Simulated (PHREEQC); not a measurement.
NaHCO3 is added in steps, without added water, to 1 kg of water holding 0.011 mol (NH4)2SO4 and 0.00022 mol KI, at 25 °C. Oxygen is held at 0.21 atm. No CO2 enters from the air. Solids allowed: Mirabilite, Nahcolite, Natron. Others were left out.

Base run: PHREEQC, ion-association model, wateq4f.dat. Each further column changes one thing. The table gives NaSO4- (mol/kgw).

| NaHCO3 added (mol) | base | Davies equation for every ion | Debye-Hückel limiting law | all activity coefficients set to 1 |
|---|---|---|---|---|
| 0 | 0 | 0 | 0 | 0 |
| 0.00825 | 0.000190 | 0.000189 | 0.000157 | 0.000336 |
| 0.0165 | 0.000357 | 0.000355 | 0.000286 | 0.000651 |
| 0.02475 | 0.000506 | 0.000503 | 0.000393 | 0.000946 |
| 0.033 | 0.000641 | 0.000638 | 0.000482 | 0.00122 |
| 0.04125 | 0.000765 | 0.000762 | 0.000558 | 0.00148 |
| 0.0495 | 0.000878 | 0.000877 | 0.000623 | 0.00173 |
| 0.05775 | 0.000984 | 0.000985 | 0.000679 | 0.00195 |
| 0.066 | 0.00108 | 0.00109 | 0.000727 | 0.00217 |

Carbamate, which ammonia and carbonate form, is missing from the database.
